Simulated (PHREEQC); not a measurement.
Part of a PHREEQC output (ion-association model, phreeqc.dat) (species under 1e-09 mol/kgw left out):

```
Initial solution 1.

-----------------------------Solution composition------------------------------

	Elements           Molality       Moles

	B                 1.200e-04   1.200e-04
	C(4)              1.400e-01   1.400e-01
	Na                1.401e-01   1.401e-01

----------------------------Description of solution----------------------------

                                       pH  =   7.976      Charge balance
                                       pe  =   4.000
    Specific Conductance (µS/cm,  25°C)  = 10260
                        Density (g/cm³)  =   1.00549
                               Volume (L)  =   1.00620
                        Activity of water  =   0.995
                 Ionic strength (mol/kgw)  =   1.346e-01
                       Mass of water (kg)  =   1.000e+00
                 Total alkalinity (eq/kg)  =   1.401e-01
                       Total CO2 (mol/kg)  =   1.400e-01
                       Temperature (°C)  =  25.00
                  Electrical balance (eq)  =   3.750e-14
 Percent error, 100*(Cat-|An|)/(Cat+|An|)  =   0.00
                               Iterations  =   6
                                  Total H  = 1.111481e+02
                                  Total O  = 5.592426e+01

----------------------------Distribution of species----------------------------

                                               Log       Log       Log    mole V
   Species          Molality    Activity  Molality  Activity     Gamma  cm³/mol

   OH-             1.290e-06   9.528e-07    -5.889    -6.021    -0.132     -3.65
   H+              1.300e-08   1.057e-08    -7.886    -7.976    -0.090      0.00
   H2O             5.551e+01   9.954e-01     1.744    -0.002     0.000     18.07
B             1.200e-04
   H3BO3           1.118e-04   1.153e-04    -3.952    -3.938     0.013     39.23
   H2BO3-          8.203e-06   6.276e-06    -5.086    -5.202    -0.116     (0)
C(4)          1.400e-01
   HCO3-           1.297e-01   9.993e-02    -0.887    -1.000    -0.113     25.31
   NaHCO3          5.583e-03   5.759e-03    -2.253    -2.240     0.013      1.80
   CO2             2.314e-03   2.387e-03    -2.636    -2.622     0.013     34.43
   CO3-2           1.259e-03   4.432e-04    -2.900    -3.353    -0.453     -3.94
   NaCO3-          1.106e-03   8.458e-04    -2.956    -3.073    -0.116     -0.09
   (CO2)2          1.014e-07   1.046e-07    -6.994    -6.981     0.013     68.87
Na            1.401e-01
   Na+             1.334e-01   1.025e-01    -0.875    -0.989    -0.114     -1.03
   NaHCO3          5.583e-03   5.759e-03    -2.253    -2.240     0.013      1.80
   NaCO3-          1.106e-03   8.458e-04    -2.956    -3.073    -0.116     -0.09

------------------------------Saturation indices-------------------------------

  Phase               SI** log IAP   log K(298 K,   1 atm)

  CO2(g)           -1.15     -2.62   -1.47  CO2
  H2(g)           -24.00    -27.10   -3.10  H2
  H2O(g)           -1.50     -0.00    1.50  H2O
  O2(g)           -35.29    -38.18   -2.89  O2

**For a gas, SI = log10(fugacity). Fugacity = pressure * phi / 1 atm.
  For ideal gases, phi = 1.
```

### Question
What share of the Na does its main species hold, and what mean charge does dissolved Na carry?

### Answer
Na+ holds 95 % of the Na; over all its species the charge per Na is 0.94.

This is a speciation only: nothing precipitates in the calculation. Species that the database lacks are ignored. Rows of some solids may be left out of the saturation table. The pe isn't typed and stays at its default of 4, so the indices of metals, sulfur and redox gases mean little.
